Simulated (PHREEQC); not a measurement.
TMAH is added in steps, without added water, to 1 kg of water holding 0.0011 mol/kgw CaCl2, 0.0023 mol/kgw Na2HPO4 and 3e-05 mol/kgw H4SiO4, at 20 °C. O2 is buffered at 0.21 atm. CO2 from the air is kept out. Solids allowed: Portlandite, Hydroxyapatite, SiO2(a), Halite. Others were left out.

Base run: PHREEQC, ion-association model, wateq4f.dat. Each further column changes one thing. The table gives Ca in solution (mol/kgw).

```csv
TMAH added (mol),base,metal-ligand complexes left out,Davies equation for every ion,Debye-Hückel limiting law,database phreeqc.dat
0,7.23e-5,5.86e-5,7.31e-5,7.68e-5,7.23e-5
0.0003281,3.67e-5,…,3.71e-5,…,3.67e-5
0.0007219,1.08e-5,7.26e-6,1.09e-5,…,1.08e-5
0.00105,2.40e-6,1.33e-7,2.40e-6,2.39e-6,2.40e-6
0.001378,2.83e-6,5.49e-8,2.83e-6,2.81e-6,2.83e-6
0.001772,3.12e-6,3.52e-8,3.12e-6,3.09e-6,3.11e-6
0.0021,3.28e-6,2.81e-8,3.28e-6,…,3.27e-6
```

Question: Complete the blanks.

Answer: 
- 0.0003281, metal-ligand complexes left out: 2.79e-5
- 0.0003281, Debye-Hückel limiting law: 3.92e-5
- 0.0007219, Debye-Hückel limiting law: 1.15e-5
- 0.0021, Debye-Hückel limiting law: 3.24e-6

(CH3)4N+ isn't in the database: it is added as a free cation with an ion size of 4 Å. H3PO4, which wateq4f.dat lacks, is added to it with the constant of phreeqc.dat. phreeqc.dat and wateq4f.dat share most of their constants, so their agreement is no independent check. Solids allowed in the column 'database phreeqc.dat': Hydroxyapatite, SiO2(a), Halite.
